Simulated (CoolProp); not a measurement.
A single-stage vapour-compression cycle with diethyl ether: evaporating at 301.15 K (dew point), condensing at 328.15 K (bubble point), superheat 0 K, subcooling 0 K, compressor efficiency 0.6, no pressure losses. Each further row changes one setting.

The numbers come from the reference Helmholtz-energy equation of state, Thol 2014 in CoolProp.

```tsv
case	cooling COP	pressure ratio	discharge temperature (K)	refrigerating effect (kJ/kg)	volumetric capacity (kJ/m³)
as stated	5.98	2.49	333.3	299	738
evaporating temperature 306.15 K	7.62	?	332.1	306	?
condensing temperature 323.15 K	7.52	2.13	327.8	311	768
subcooling 5 K	6.23	2.49	333.3	311	768
superheat 10 K	6.06	2.49	?	?	751
compressor efficiency 0.5	?	2.49	338.6	299	738
```

Problem. What belongs in the gaps?

Solution. 
- evaporating temperature 306.15 K, pressure ratio: 2.07
- evaporating temperature 306.15 K, volumetric capacity (kJ/m³): 899
- superheat 10 K, discharge temperature (K): 343.7
- superheat 10 K, refrigerating effect (kJ/kg): 316
- compressor efficiency 0.5, cooling COP: 4.98
